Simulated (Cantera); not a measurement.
Predominance diagram of Mg at 1450 K against the partial pressures of O2 and Cl2 (log10, bar). Source: NASA polynomial tables (part measured, part estimated), evaluated in Cantera. Candidates: Mg(l), MgCl2(l), MgO(s). Only these pure phases compete in this equilibrium. Not in the tables: oxide halides.

Q: Which phase is stable at these pairs, and which metal-bearing vapour leads over it? (-6.8, -21.7); (-5.2, -14.9); (-20.7, -12.6); (-6.8, -12.6); (-16, -10.4); (-22.2, -5.8); (-13, -19.5)

A: 
```tsv
log p(O2)	log p(Cl2)	phase	chief vapour	log p (bar)
-6.8	-21.7	MgO(s)	Mg	-12.2
-5.2	-14.9	MgO(s)	Mg	-13.0
-20.7	-12.6	MgO(s)	MgCl2	-3.2
-6.8	-12.6	MgO(s)	MgCl2	-10.2
-16	-10.4	MgO(s)	MgCl2	-3.4
-22.2	-5.8	MgCl2(l)	MgCl2	-0.7
-13	-19.5	MgO(s)	Mg	-9.1
```
